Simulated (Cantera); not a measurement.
A Cantera script and what it prints.

```python
import numpy as np
import cantera as ct

gas_names = """
    AL ALN ALO ALO2 AL2 AL2O AL2O2 Mg MgN MgO Mg2 N NO NO2 NO3 N2 N2O O O2 O3
""".split()
cond_names = """
    AL(cr) AL(L) ALN(s) AL2O3(a) AL2O3(L) Mg(cr) Mg(L) MgAL2O4(s) MgAL2O4(L) MgO(s) MgO(L)
""".split()


# ... load() reads the species with a 1 bar reference pressure and builds the phases ...
atoms = {
    'Al2O3': {'AL': 2, 'O': 3},
    'MgO': {'Mg': 1, 'O': 1},
    'N2': {'N': 2},
}
top_T = {'ALN(s)': 2750}  # K; cautious upper limits of use, not melting points


# ... equilibrate(T, P, feed) seeds the gas with the atoms and calls Mixture.equilibrate('TP', solver="vcs", rtol=1e-11, max_steps=5000) ...
results = []
feed = {'Al2O3': 1, 'MgO': 1.3, 'N2': 0.8}  # mol
P = 100000  # Pa
for T in [1075, 1225, 1375, 1525, 1675, 1825, 1975, 2125, 2275, 2425, 2575]:
    mix = equilibrate(T, P, feed)
    results.append((T, P, feed, dict(zip(mix.species_names, mix.species_moles))))
    x = sorted(zip(gas.X, gas.species_names), reverse=True)
    print(f"T = {T:g} K  P = {P:g} Pa  gas = {mix.phase_moles(0):.4g} mol")
    print("   x: " + "  ".join(f"{s} {v:.3e}" for v, s in x if v > 0.0001))
    print("   condensed (mol): " + ("  ".join(f"{mix.phase(i).name} {mix.phase_moles(i):.4g}"
          for i in range(1, mix.n_phases) if mix.phase_moles(i) > 1e-12) or "none"))
```

It prints:

```
T = 1075 K  P = 100000 Pa  gas = 0.8 mol
   x: N2 1.000e+00
   condensed (mol): MgAL2O4(s) 1  MgO(s) 0.3
T = 1225 K  P = 100000 Pa  gas = 0.8 mol
   x: N2 1.000e+00
   condensed (mol): MgAL2O4(s) 1  MgO(s) 0.3
T = 1375 K  P = 100000 Pa  gas = 0.8 mol
   x: N2 1.000e+00
   condensed (mol): MgAL2O4(s) 1  MgO(s) 0.3
T = 1525 K  P = 100000 Pa  gas = 0.8 mol
   x: N2 1.000e+00
   condensed (mol): MgAL2O4(s) 1  MgO(s) 0.3
T = 1675 K  P = 100000 Pa  gas = 0.8 mol
   x: N2 1.000e+00
   condensed (mol): MgAL2O4(s) 1  MgO(s) 0.3
T = 1825 K  P = 100000 Pa  gas = 0.8 mol
   x: N2 1.000e+00
   condensed (mol): MgAL2O4(s) 1  MgO(s) 0.3
T = 1975 K  P = 100000 Pa  gas = 0.8 mol
   x: N2 1.000e+00
   condensed (mol): MgAL2O4(s) 1  MgO(s) 0.3
T = 2125 K  P = 100000 Pa  gas = 0.8001 mol
   x: N2 9.999e-01
   condensed (mol): MgAL2O4(s) 1  MgO(s) 0.3
T = 2275 K  P = 100000 Pa  gas = 0.8003 mol
   x: N2 9.996e-01  Mg 2.046e-04  NO 1.521e-04
   condensed (mol): MgAL2O4(s) 1  MgO(s) 0.2998
T = 2425 K  P = 100000 Pa  gas = 0.8011 mol
   x: N2 9.984e-01  Mg 8.498e-04  NO 5.214e-04  O2 1.119e-04  O 1.047e-04
   condensed (mol): MgAL2O4(L) 1  MgO(s) 0.2993
T = 2575 K  P = 100000 Pa  gas = 0.804 mol
   x: N2 9.943e-01  Mg 3.069e-03  NO 1.495e-03  O2 5.449e-04  O 4.844e-04  MgO 1.291e-04
   condensed (mol): MgAL2O4(L) 1  MgO(s) 0.2974
```

Equilibrium computed with Cantera from the NASA thermochemical tables; the gas is ideal and each condensed phase is pure. Mutual solubility and eutectic melting of coexisting phases are not modelled. Condensed phases not in the tables: alloys, solid solutions and most ternary compounds.
